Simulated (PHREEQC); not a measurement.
Part of a PHREEQC output (ion-association model, phreeqc.dat) (species under 1e-09 mol/kgw left out):

```
Initial solution 1.

-----------------------------Solution composition------------------------------

	Elements           Molality       Moles

	Cl                3.800e-05   3.800e-05
	Fe(2)             4.200e-03   4.200e-03
	Na                3.800e-05   3.800e-05
	S(6)              4.200e-03   4.200e-03

----------------------------Description of solution----------------------------

                                       pH  =   6.194      Charge balance
                                       pe  =   4.000
    Specific Conductance (µS/cm,  20°C)  = 701
                        Density (g/cm³)  =   0.99885
                               Volume (L)  =   1.00179
                        Activity of water  =   1.000
                 Ionic strength (mol/kgw)  =   1.376e-02
                       Mass of water (kg)  =   1.000e+00
                 Total alkalinity (eq/kg)  =   6.953e-15
                       Temperature (°C)  =  20.00
                  Electrical balance (eq)  =  -1.129e-13
 Percent error, 100*(Cat-|An|)/(Cat+|An|)  =  -0.00
                               Iterations  =   4
                                  Total H  = 1.110124e+02
                                  Total O  = 5.552302e+01

----------------------------Distribution of species----------------------------

                                               Log       Log       Log    mole V
   Species          Molality    Activity  Molality  Activity     Gamma  cm³/mol

   H+              7.073e-07   6.390e-07    -6.150    -6.194    -0.044      0.00
   OH-             1.208e-08   1.071e-08    -7.918    -7.970    -0.052     -4.24
   H2O             5.551e+01   9.999e-01     1.744    -0.000     0.000     18.05
Cl            3.800e-05
   Cl-             3.789e-05   3.362e-05    -4.422    -4.473    -0.052     17.98
   FeCl+           1.148e-07   1.021e-07    -6.940    -6.991    -0.051     (0)
Fe(2)         4.200e-03
   Fe+2            3.429e-03   2.200e-03    -2.465    -2.658    -0.193    -22.22
   FeSO4           7.697e-04   7.721e-04    -3.114    -3.112     0.001     24.60
   FeOH+           8.348e-07   7.444e-07    -6.078    -6.128    -0.050     (0)
   FeCl+           1.148e-07   1.021e-07    -6.940    -6.991    -0.051     (0)
   FeHSO4+         3.597e-09   3.199e-09    -8.444    -8.495    -0.051     (0)
Na            3.800e-05
   Na+             3.761e-05   3.350e-05    -4.425    -4.475    -0.050     -1.64
   NaSO4-          3.944e-07   3.522e-07    -6.404    -6.453    -0.049     14.60
S(6)          4.200e-03
   SO4-2           3.430e-03   2.166e-03    -2.465    -2.664    -0.200     14.11
   FeSO4           7.697e-04   7.721e-04    -3.114    -3.112     0.001     24.60
   NaSO4-          3.944e-07   3.522e-07    -6.404    -6.453    -0.049     14.60
   HSO4-           1.360e-07   1.209e-07    -6.866    -6.917    -0.051     39.98
   FeHSO4+         3.597e-09   3.199e-09    -8.444    -8.495    -0.051     (0)

------------------------------Saturation indices-------------------------------

  Phase               SI** log IAP   log K(293 K,   1 atm)

  H2(g)           -20.43    -23.52   -3.09  H2
  H2O(g)           -1.63     -0.00    1.63  H2O
  Halite          -10.51     -8.95    1.57  NaCl
  Melanterite      -3.05     -5.32   -2.27  FeSO4:7H2O
  O2(g)           -44.13    -46.99   -2.85  O2

**For a gas, SI = log10(fugacity). Fugacity = pressure * phi / 1 atm.
  For ideal gases, phi = 1.
```

Q: What share of the Fe does its main species hold, and what mean charge does dissolved Fe carry?

A: Fe+2 holds 82 % of the Fe; over all its species the charge per Fe is 1.63.

Precipitation was switched off in this run. Rows of some solids may be left out of the saturation table. The pe isn't typed and stays at its default of 4, so the indices of metals, sulfur and redox gases mean little.
